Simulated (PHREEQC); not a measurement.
Part of a PHREEQC output (ion-association model, phreeqc.dat) (species under 1e-09 mol/kgw left out):

```
Initial solution 1.

-----------------------------Solution composition------------------------------

	Elements           Molality       Moles

	Cl                7.200e-03   7.200e-03
	Fe(3)             1.180e-04   1.180e-04
	S(6)              1.137e-03   1.137e-03
	Zn                9.600e-04   9.600e-04

----------------------------Description of solution----------------------------

                                       pH  =   2.200      Charge balance
                                       pe  =   4.000
    Specific Conductance (µS/cm,  20°C)  = 2628
                        Density (g/cm³)  =   0.99851
                               Volume (L)  =   1.00193
                        Activity of water  =   1.000
                 Ionic strength (mol/kgw)  =   1.062e-02
                       Mass of water (kg)  =   1.000e+00
                 Total alkalinity (eq/kg)  =  -7.436e-03
                       Temperature (°C)  =  20.00
                  Electrical balance (eq)  =   7.933e-16
 Percent error, 100*(Cat-|An|)/(Cat+|An|)  =   0.00
                               Iterations  =  13
                                  Total H  = 1.110197e+02
                                  Total O  = 5.551078e+01

----------------------------Distribution of species----------------------------

                                               Log       Log       Log    mole V
   Species          Molality    Activity  Molality  Activity     Gamma  cm³/mol

   H+              6.924e-03   6.316e-03    -2.160    -2.200    -0.040      0.00
   H2O             5.551e+01   9.997e-01     1.744    -0.000     0.000     18.05
Cl            7.200e-03
   Cl-             7.187e-03   6.461e-03    -2.143    -2.190    -0.046     17.97
   ZnCl+           9.096e-06   8.183e-06    -5.041    -5.087    -0.046    -19.17
   FeCl+2          3.271e-06   2.169e-06    -5.485    -5.664    -0.178     (0)
   FeCl2+          8.152e-08   7.356e-08    -7.089    -7.133    -0.045     (0)
   ZnCl2           5.411e-08   5.425e-08    -7.267    -7.266     0.001    112.53
Fe(3)         1.180e-04
   FeSO4+          6.706e-05   6.052e-05    -4.174    -4.218    -0.045     (0)
   Fe+3            2.990e-05   1.306e-05    -4.524    -4.884    -0.360     (0)
   FeOH+2          1.492e-05   9.896e-06    -4.826    -5.005    -0.178     (0)
   FeCl+2          3.271e-06   2.169e-06    -5.485    -5.664    -0.178     (0)
   FeHSO4+2        1.567e-06   1.029e-06    -5.805    -5.987    -0.183     (0)
   Fe(SO4)2-       6.819e-07   6.138e-07    -6.166    -6.212    -0.046     (0)
   Fe(OH)2+        4.734e-07   4.277e-07    -6.325    -6.369    -0.044     (0)
   FeCl2+          8.152e-08   7.356e-08    -7.089    -7.133    -0.045     (0)
   Fe2(OH)2+4      1.747e-08   3.252e-09    -7.758    -8.488    -0.730     (0)
S(6)          1.137e-03
   SO4-2           7.137e-04   4.729e-04    -3.146    -3.325    -0.179     14.05
   HSO4-           2.899e-04   2.610e-04    -3.538    -3.583    -0.046     39.97
   FeSO4+          6.706e-05   6.052e-05    -4.174    -4.218    -0.045     (0)
   ZnSO4           6.262e-05   6.277e-05    -4.203    -4.202     0.001     22.58
   FeHSO4+2        1.567e-06   1.029e-06    -5.805    -5.987    -0.183     (0)
   Fe(SO4)2-       6.819e-07   6.138e-07    -6.166    -6.212    -0.046     (0)
   Zn(SO4)2-2      3.820e-07   2.509e-07    -6.418    -6.600    -0.183    -17.32
Zn            9.600e-04
   Zn+2            8.878e-04   5.888e-04    -3.052    -3.230    -0.178    -24.80
   ZnSO4           6.262e-05   6.277e-05    -4.203    -4.202     0.001     22.58
   ZnCl+           9.096e-06   8.183e-06    -5.041    -5.087    -0.046    -19.17
   Zn(SO4)2-2      3.820e-07   2.509e-07    -6.418    -6.600    -0.183    -17.32
   ZnCl2           5.411e-08   5.425e-08    -7.267    -7.266     0.001    112.53

------------------------------Saturation indices-------------------------------

  Phase               SI** log IAP   log K(293 K,   1 atm)

  Fe(OH)3(a)       -3.18      1.71    4.89  Fe(OH)3
  Goethite          2.53      1.71   -0.82  FeOOH
  H2(g)           -12.44    -15.53   -3.09  H2
  H2O(g)           -1.63     -0.00    1.63  H2O
  Hematite          7.05      3.43   -3.62  Fe2O3
  O2(g)           -60.11    -62.97   -2.85  O2
  Zn(OH)2(e)      -10.33      1.17   11.50  Zn(OH)2

**For a gas, SI = log10(fugacity). Fugacity = pressure * phi / 1 atm.
  For ideal gases, phi = 1.
```

Task: What share of the Zn does its main species hold, and what mean charge does dissolved Zn carry?

Result: Zn+2 holds 92 % of the Zn; over all its species the charge per Zn is 1.86.

Precipitation was switched off in this run. Saturation is exceeded, for instance for Hematite (slow to form), Goethite (slow to form); the values hold only as long as no solid forms. Complexes and solids missing from the database can't appear. Rows of some solids may be left out of the saturation table. The pe isn't typed and stays at its default of 4, so the indices of metals, sulfur and redox gases mean little.
